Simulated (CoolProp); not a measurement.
Saturation properties of CF3OCH3 (HFE-143m).

The numbers come from the reference Helmholtz-energy equation of state, Akasaka 2012 in CoolProp.

```
T (K)  p (MPa)  liquid density (kg/m³)  vapour Z
-----  -------  ----------------------  --------
272.6   0.2517                    1172         ?
275.6   0.2797                    1163    0.9029
278.5        ?                    1154    0.8963
281.5        ?                    1145    0.8892
284.5   0.3772                    1136    0.8819
287.5        ?                    1126    0.8742
290.5   0.4562                    1117    0.8662
293.5   0.5001                    1107    0.8579
296.4   0.5455                       ?    0.8496
299.4        ?                    1088    0.8407
302.4        ?                       ?    0.8314
305.4   0.7061                    1067    0.8218
```

**Question.** Fill in the missing entries.

**Answer.** 
- 272.6, vapour Z: 0.9094
- 278.5, p (MPa): 0.3091
- 281.5, p (MPa): 0.3419
- 287.5, p (MPa): 0.4153
- 296.4, liquid density (kg/m³): 1098
- 299.4, p (MPa): 0.5956
- 302.4, p (MPa): 0.6491
- 302.4, liquid density (kg/m³): 1078

It boils at 249.6 K under 1 atm.
